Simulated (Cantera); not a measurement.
**Reactions in the system B-Cl-H-N**

Cantera with NASA thermochemical tables; ideal gases at 1 bar, condensed phases pure. Values are per mole of reaction as written; species without (g) are pure solids or liquids, kept so even where they would boil at 1 bar.

BCl3(g) + NH4Cl → 4 HCl(g) + BN

| T (K) | ΔH° (kJ) | ΔS° (J/K) | ΔG° (kJ) | log10 K |
|---|---|---|---|---|
| 300 | 97.3 | 377.2 | -15.8 | 2.75 |
| 350 | 96.5 | 374.5 | -34.6 | 5.17 |
| 425 | 94.5 | 369.4 | -62.5 | 7.68 |
| 500 | 88.9 | 357.1 | -89.7 | 9.37 |
| 575 | 87.5 | 354.7 | -116.4 | 10.57 |
| 650 | 85.7 | 351.7 | -142.9 | 11.48 |

2 NH4Cl + 3 Cl2(g) + 2 B → 2 BN + 8 HCl(g)

```csv
T (K),ΔH° (kJ),ΔS° (J/K),ΔG° (kJ),log10 K
300,-611.2,653.8,-807.4,140.57
350,-612.9,648.6,-839.9,125.35
425,-616.9,638.3,-888.2,109.16
500,-628.2,613.6,-935.0,97.68
575,-631.0,608.5,-980.8,89.10
650,-634.7,602.4,-1026.2,82.47
```
